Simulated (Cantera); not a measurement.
Predominance diagram of Fe at 1825 K against the partial pressures of O2 and H2O (log10, bar). Standard-state values (1 bar) from the NASA 1993 polynomials, evaluated with Cantera. Candidates: Fe(l), FeO(l), Fe2O3(s), Fe3O4(s). Only these pure phases compete in this equilibrium. FeO: taken at fixed stoichiometry.

**Question.** Which phase is stable at these pairs, and which metal-bearing vapour leads over it? (-10, -5.5); (-8.2, -3.6); (-2.9, -11); (-2.4, -1.8); (-5.3, -7.3); (-2.4, -7.3); (0, 0.1)

**Answer.** 
| log p(O2) | log p(H2O) | phase | chief vapour | log p (bar) |
|---|---|---|---|---|
| -10 | -5.5 | Fe(l) | Fe | -4.4 |
| -8.2 | -3.6 | FeO(l) | Fe | -4.8 |
| -2.9 | -11 | Fe3O4(s) | FeO | -6.8 |
| -2.4 | -1.8 | Fe3O4(s) | Fe(OH)2 | -5.9 |
| -5.3 | -7.3 | FeO(l) | Fe | -6.2 |
| -2.4 | -7.3 | Fe3O4(s) | FeO | -6.9 |
| 0 | 0.1 | Fe3O4(s) | Fe(OH)2 | -4.4 |
